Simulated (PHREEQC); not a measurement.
Acid rinse or clean

Make-up at 25 °C: 0.0073 mol/kgw H2SO4, 0.00084 mol/kgw FeCl3, 0.0064 mol/kgw KCl and 0.01 mol/kgw TMAH. Closed to the air; pH follows from the charge balance.

All values are PHREEQC results (ion-association model, wateq4f.dat), not measurements.

Task: Give the saturation index SI = log(IAP/K) of Goethite (FeOOH), Hematite (Fe2O3), Fe(OH)3(a) (Fe(OH)3), before anything precipitates. Which could form?

Result: Goethite +3.74; Hematite +9.49; Fe(OH)3(a) -2.15. Supersaturated: Goethite, Hematite. (pH 2.50.)

(CH3)4N+ isn't in the database: it is added as a free cation with an ion size of 4 Å.

A positive SI says that a solid can form, not how fast.
